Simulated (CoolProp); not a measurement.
n-dodecane at 298.15 K and 0.724 MPa is throttled through a valve to 0.354 MPa with no heat exchange. Each further row changes one setting.

The numbers come from the reference Helmholtz-energy equation of state, Lemmon 2004 in CoolProp. It is a short technical equation, of lower accuracy than the large ones.

| case | temperature change (K) |
|---|---|
| as stated | +0.2 |
| outlet pressure 0.106 MPa | +0.3 |
| outlet pressure 0.46 MPa | +0.1 |
